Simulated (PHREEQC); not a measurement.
PHREEQC input (ion-association model, wateq4f.dat):

```
SOLUTION 1
  temp 20
  units mol/kgw
  pH 7 charge
  Cl 0.00098
  Cu(2) 0.00049
  B 0.26
END
```

Output:

```
Initial solution 1.

-----------------------------Solution composition------------------------------

	Elements           Molality       Moles

	B                 2.600e-01   2.600e-01
	Cl                9.800e-04   9.800e-04
	Cu(2)             4.900e-04   4.900e-04

----------------------------Description of solution----------------------------

                                       pH  =   4.922      Charge balance
                                       pe  =   4.000
                        Activity of water  =   0.996
                 Ionic strength (mol/kgw)  =   1.480e-03
                       Mass of water (kg)  =   1.000e+00
                 Total alkalinity (eq/kg)  =  -3.571e-13
                       Temperature (°C)  =  20.00
                  Electrical balance (eq)  =  -2.153e-14
 Percent error, 100*(Cat-|An|)/(Cat+|An|)  =  -0.00
                               Iterations  =   8
                                  Total H  = 1.117924e+02
                                  Total O  = 5.628622e+01

----------------------------Distribution of species----------------------------

                                               Log       Log       Log    mole V
   Species          Molality    Activity  Molality  Activity     Gamma  cm³/mol

   H+              1.246e-05   1.197e-05    -4.905    -4.922    -0.017      0.00
   OH-             5.896e-10   5.648e-10    -9.229    -9.248    -0.019     (0)
   H2O             5.551e+01   9.956e-01     1.744    -0.002     0.000     18.05
B             2.600e-01
   H3BO3           2.600e-01   2.601e-01    -0.585    -0.585     0.000     (0)
   H2BO3-          1.190e-05   1.140e-05    -4.924    -4.943    -0.019     (0)
Cl            9.800e-04
   Cl-             9.791e-04   9.381e-04    -3.009    -3.028    -0.019     (0)
   CuCl+           8.497e-07   8.142e-07    -6.071    -6.089    -0.019     (0)
   CuCl2           3.881e-10   3.883e-10    -9.411    -9.411     0.000     (0)
   CuCl3-          1.232e-15   1.181e-15   -14.909   -14.928    -0.019     (0)
   CuCl4-2         5.842e-21   4.935e-21   -20.233   -20.307    -0.073     (0)
Cu(2)         4.900e-04
   Cu+2            4.887e-04   4.137e-04    -3.311    -3.383    -0.072     (0)
   CuCl+           8.497e-07   8.142e-07    -6.071    -6.089    -0.019     (0)
   CuOH+           3.592e-07   3.442e-07    -6.445    -6.463    -0.019     (0)
   Cu(OH)2         5.980e-08   5.982e-08    -7.223    -7.223     0.000     (0)
   Cu2(OH)2+2      3.710e-08   3.128e-08    -7.431    -7.505    -0.074     (0)
   CuCl2           3.881e-10   3.883e-10    -9.411    -9.411     0.000     (0)
   CuCl3-          1.232e-15   1.181e-15   -14.909   -14.928    -0.019     (0)
   Cu(OH)3-        3.130e-16   2.999e-16   -15.505   -15.523    -0.019     (0)
   CuCl4-2         5.842e-21   4.935e-21   -20.233   -20.307    -0.073     (0)
   Cu(OH)4-2       5.904e-24   4.978e-24   -23.229   -23.303    -0.074     (0)
H(0)          2.132e-21
   H2              1.066e-21   1.066e-21   -20.972   -20.972     0.000     (0)
O(0)          0.000e+00
   O2              0.000e+00   0.000e+00   -52.081   -52.081     0.000     (0)

------------------------------Saturation indices-------------------------------

  Phase               SI** log IAP   log K(293 K,   1 atm)

  Atacamite        -2.61      4.97    7.57  Cu2(OH)3Cl
  Cu(OH)2          -2.37      6.46    8.83  Cu(OH)2
  H2(g)           -17.84    -20.97   -3.13  H2
  H2O(g)           -1.64     -0.00    1.64  H2O
  Melanothallite  -13.32     -9.44    3.88  CuCl2
  O2(g)           -49.23    -52.08   -2.85  O2
  Tenorite         -1.35      6.46    7.81  CuO

**For a gas, SI = log10(fugacity). Fugacity = pressure * phi / 1 atm.
  For ideal gases, phi = 1.
```

Precipitation was switched off in this run. Complexes and solids missing from the database can't appear. Rows of some solids may be left out of the saturation table. The pe isn't typed and stays at its default of 4, so the indices of metals, sulfur and redox gases mean little.
